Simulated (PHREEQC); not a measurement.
A made-up water analysis in mmol/kgw, 60 °C, pH 6.55, pe 1.2:

```tsv
constituent	mmol/kgw
Na	586
K	2.6
Ca	9.03
Mg	7.43
Cl	570
S(6)	16.5
Alkalinity (meq/kgw)	1.31
Sr	1.22
```

Valence states are taken as typed.

Model: ion-association model, phreeqc.dat, run in PHREEQC.

Precipitation was switched off in this run.

Predict the activity of water, specific conductance, charge-balance error.

activity of water 0.980; specific conductance 96100 µS/cm; charge-balance error 1.6 %.

In which forms is Sr present?

Sr+2 91 %, SrSO4 7.6 %, SrHCO3+ 1.1 % of the Sr.

Saturation is exceeded, for instance for Celestite; the values hold only as long as no solid forms. At this temperature some constants are extrapolated from 25 °C, and those without enthalpy data are left unchanged.
